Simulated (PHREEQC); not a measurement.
PHREEQC input (ion-association model, wateq4f.dat):

```
SOLUTION 1
  temp 25
  units mmol/kgw
  pH 7 charge
  Cl 2.3
  N(-3) 2.3
  Se(6) 0.15
  Na 0.3
END
```

Output (species under 1e-12 mol/kgw left out):

```
Initial solution 1.

-----------------------------Solution composition------------------------------

	Elements           Molality       Moles

	Cl                2.300e-03   2.300e-03
	N(-3)             2.300e-03   2.300e-03
	Na                3.000e-04   3.000e-04
	Se(6)             1.500e-04   1.500e-04

----------------------------Description of solution----------------------------

                                       pH  =   5.965      Charge balance
                                       pe  =   4.000
                        Activity of water  =   1.000
                 Ionic strength (mol/kgw)  =   2.750e-03
                       Mass of water (kg)  =   1.000e+00
                 Total alkalinity (eq/kg)  =   3.923e-17
                       Temperature (°C)  =  25.00
                  Electrical balance (eq)  =   1.841e-15
 Percent error, 100*(Cat-|An|)/(Cat+|An|)  =   0.00
                               Iterations  =   5
                                  Total H  = 1.110216e+02
                                  Total O  = 5.550682e+01

----------------------------Distribution of species----------------------------

                                               Log       Log       Log    mole V
   Species          Molality    Activity  Molality  Activity     Gamma  cm³/mol

   H+              1.144e-06   1.085e-06    -5.942    -5.965    -0.023      0.00
   OH-             9.782e-09   9.230e-09    -8.010    -8.035    -0.025     (0)
   H2O             5.551e+01   9.999e-01     1.744    -0.000     0.000     18.07
Cl            2.300e-03
   Cl-             2.300e-03   2.170e-03    -2.638    -2.663    -0.025     (0)
N(-3)         2.300e-03
   NH4+            2.299e-03   2.170e-03    -2.638    -2.663    -0.025     (0)
   NH3             1.140e-06   1.140e-06    -5.943    -5.943     0.000     (0)
Na            3.000e-04
   Na+             3.000e-04   2.833e-04    -3.523    -3.548    -0.025     (0)
Se(6)         1.500e-04
   SeO4-2          1.500e-04   1.192e-04    -3.824    -3.924    -0.100     (0)
   HSeO4-          6.257e-09   5.907e-09    -8.204    -8.229    -0.025     (0)

------------------------------Saturation indices-------------------------------

  Phase               SI** log IAP   log K(298 K,   1 atm)

  H2(g)           -19.93    -23.08   -3.15  H2
  H2O(g)           -1.51     -0.00    1.51  H2O
  Halite           -7.79     -6.21    1.58  NaCl
  NH3(g)           -7.71     -5.94    1.77  NH3
  O2(g)           -43.33    -46.22   -2.89  O2

**For a gas, SI = log10(fugacity). Fugacity = pressure * phi / 1 atm.
  For ideal gases, phi = 1.
```

No solid was allowed to form. Rows of some solids may be left out of the saturation table. The pe isn't typed and stays at its default of 4, so the indices of metals, sulfur and redox gases mean little.
